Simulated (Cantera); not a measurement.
Standard-state values (1 bar) from the NASA 1993 polynomials, evaluated with Cantera. Values are per mole of reaction as written; species without (g) are pure solids or liquids, kept so even where they would boil at 1 bar. VN, VO: taken at fixed stoichiometry.

Between 300 and 800 K, where is each reaction favourable under standard conditions?
- 4 VN + 3 O2(g) = 4 VO + 2 N2O(g)
- V2O5 + 2 N(g) = N2O(g) + V2O4
- 9 V2O4 + 2 NO2(g) = 8 V2O5 + 2 VN


- 4 VN + 3 O2(g) = 4 VO + 2 N2O(g): ΔG° is -645 kJ at 300 K and -567 kJ at 800 K; it stays negative (K > 1). ΔH° is -684 kJ and ΔS° -147 J/K at 800 K.
- V2O5 + 2 N(g) = N2O(g) + V2O4: ΔG° is -706 kJ at 300 K and -657 kJ at 800 K; it stays negative (K > 1). ΔH° is -738 kJ and ΔS° -101 J/K at 800 K.
- 9 V2O4 + 2 NO2(g) = 8 V2O5 + 2 VN: ΔG° is 25 kJ at 300 K and 280 kJ at 800 K; it stays positive (K < 1). ΔH° is -139 kJ and ΔS° -523 J/K at 800 K.
